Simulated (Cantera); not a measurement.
Feed: 1 mol SiC, 0.015 mol CO₂, a varied amount of N₂, equilibrated at 0.100 bar.

Equilibrium computed with Cantera from the NASA thermochemical tables; the gas is ideal and each condensed phase is pure. Candidate condensed phases: C, Si, SiC, SiO₂, Si₂N₂O, Si₃N₄; 34 gas species. N₂ is the only nitrogen source here; it is nearly inert below about 1500 K, so the nitride shown seldom forms there in practice. Mutual solubility and eutectic melting of coexisting phases are not modelled. Equilibrium is a limit: real reactors are often held back by kinetics, nucleation or transport.

Question: What condenses at these points (T in °C, n(N₂) in mol): (1200, 240); (2000, 41); (2000, 240); (1900, 130); (2000, 130); (800, 74); (1800, 130); (1300, 130)?

Answer: 
```json
[
 {"T (°C)": "1200", "n(N₂) in mol": "240", "condensed phases": "C + Si₃N₄", "Si condensed (%)": "100.0"},
 {"T (°C)": "2000", "n(N₂) in mol": "41", "condensed phases": "C + SiC", "Si condensed (%)": "94.6"},
 {"T (°C)": "2000", "n(N₂) in mol": "240", "condensed phases": "C + SiC", "Si condensed (%)": "68.6"},
 {"T (°C)": "1900", "n(N₂) in mol": "130", "condensed phases": "C + SiC", "Si condensed (%)": "95.4"},
 {"T (°C)": "2000", "n(N₂) in mol": "130", "condensed phases": "C + SiC", "Si condensed (%)": "83.0"},
 {"T (°C)": "800", "n(N₂) in mol": "74", "condensed phases": "C + Si₂N₂O + Si₃N₄", "Si condensed (%)": "100.0"},
 {"T (°C)": "1800", "n(N₂) in mol": "130", "condensed phases": "SiC", "Si condensed (%)": "98.4"},
 {"T (°C)": "1300", "n(N₂) in mol": "130", "condensed phases": "SiC + Si₃N₄", "Si condensed (%)": "100.0"}
]
```
